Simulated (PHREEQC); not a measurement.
NaOH is added in steps, without added water, to 1 kg of water holding 2.8 mol/kgw MgCl2, 0.015 mol/kgw NaHCO3 and 0.76 mol/kgw KBr, at 25 °C. No CO2 enters from the air. Precipitation was switched off in this run.

Base run: PHREEQC, Pitzer model, pitzer.dat. Each further column changes one thing. The table gives pH.

```
NaOH added (mol)   base  KBr left out  solids may form
----------------  -----  ------------  ---------------
0                  5.76          5.82             5.76
0.2                9.53          9.75             7.80
0.3                9.76          9.97             7.81
0.5               10.06         10.28             7.83
0.6               10.18         10.41             7.84
0.8               10.39         10.62             7.86
1                 10.58         10.82             7.88
1.1               10.67         10.91             7.89
1.3               10.84         11.09             7.92
1.4               10.93         11.18             7.93
1.6               11.10         11.36             7.95
```

In at least one series the solution becomes supersaturated in solids that the run did not let form, among them Brucite. In brines, pH and single-ion activities rest on the MacInnes convention. Solids allowed in the column 'solids may form': Bischofite, Brucite, Carnallite, Halite, Kalicinite, Nesquehonite, Nahcolite, Natron, Sylvite, Trona, MgCl2_4H2O.
